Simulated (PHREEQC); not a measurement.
Sulfide liquor: speciation

Make-up at 25 °C: 3.05 mmol/kgw Na2S, 0.75 mmol/kgw HCl and 0.24 mmol/kgw NaAsO2. Closed to the air; pH follows from the charge balance.

Equilibrium calculation in PHREEQC: ion-association model, wateq4f.dat.

pH: 11.32
ionic strength: 0.00643 mol/kgw
total alkalinity: 5.59 meq/kg

```tsv
species	molality	activity	log γ
Na+	0.00634	0.00583	-0.037
HS-	0.00286	0.00263	-0.037
OH-	0.00230	0.00211	-0.037
Cl-	0.000750	0.000688	-0.037
H2AsO3-	0.000193	0.000177	-0.037
S-2	9.33e-5	6.69e-5	-0.145
AsS(OH)(HS)-	4.61e-5	4.24e-5	-0.036
H3AsO3	1.18e-6	1.19e-6	0.001
```

This is a speciation only: nothing precipitates in the calculation. Complexes and solids missing from the database can't appear. The polysulfide entries of wateq4f.dat were taken out for this run.
